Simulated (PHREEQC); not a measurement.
Part of a PHREEQC output (ion-association model, phreeqc.dat) (species under 1e-09 mol/kgw left out):

```
Initial solution 1.

-----------------------------Solution composition------------------------------

	Elements           Molality       Moles

	Cl                4.800e-03   4.800e-03
	F                 2.500e-01   2.500e-01
	K                 2.000e-02   2.000e-02

----------------------------Description of solution----------------------------

                                       pH  =   2.293      Charge balance
                                       pe  =   4.000
    Specific Conductance (µS/cm,  83°C)  = 10399
                        Density (g/cm³)  =   0.97232
                               Volume (L)  =   1.03458
                        Activity of water  =   0.995
                 Ionic strength (mol/kgw)  =   2.587e-02
                       Mass of water (kg)  =   1.000e+00
                 Total alkalinity (eq/kg)  =  -2.348e-01
                       Temperature (°C)  =  83.00
                  Electrical balance (eq)  =   1.190e-11
 Percent error, 100*(Cat-|An|)/(Cat+|An|)  =   0.00
                               Iterations  =   9
                                  Total H  = 1.112472e+02
                                  Total O  = 5.550622e+01

----------------------------Distribution of species----------------------------

                                               Log       Log       Log    mole V
   Species          Molality    Activity  Molality  Activity     Gamma  cm³/mol

   H+              5.874e-03   5.092e-03    -2.231    -2.293    -0.062      0.00
   H2O             5.551e+01   9.954e-01     1.744    -0.002     0.000     18.58
Cl            4.800e-03
   Cl-             4.800e-03   4.022e-03    -2.319    -2.396    -0.077     17.42
F             2.500e-01
   HF              2.188e-01   2.201e-01    -0.660    -0.657     0.003     13.94
   F-              1.092e-02   9.134e-03    -1.962    -2.039    -0.078     -2.64
   HF2-            1.015e-02   8.536e-03    -1.993    -2.069    -0.075     22.39
K             2.000e-02
   K+              2.000e-02   1.674e-02    -1.699    -1.776    -0.077     10.12

------------------------------Saturation indices-------------------------------

  Phase               SI** log IAP   log K(356 K,   1 atm)

  H2(g)           -12.82    -15.95   -3.13  H2
  H2O(g)           -0.28     -0.00    0.28  H2O
  O2(g)           -41.71    -44.82   -3.11  O2
  Sylvite          -5.31     -4.17    1.14  KCl

**For a gas, SI = log10(fugacity). Fugacity = pressure * phi / 1 atm.
  For ideal gases, phi = 1.
```

Question: What share of the F does its main species hold, and what mean charge does dissolved F carry?

Answer: HF holds 88 % of the F; over all its species the charge per F is -0.08.

This is a speciation only: nothing precipitates in the calculation. Constants without temperature data keep their 25 °C values here. Rows of some solids may be left out of the saturation table. The pe isn't typed and stays at its default of 4, so the indices of metals, sulfur and redox gases mean little. The printed conductance leaves out ions that have no diffusion coefficient in the database. Solids whose constants lack an enthalpy keep their 25 °C log K in the table.
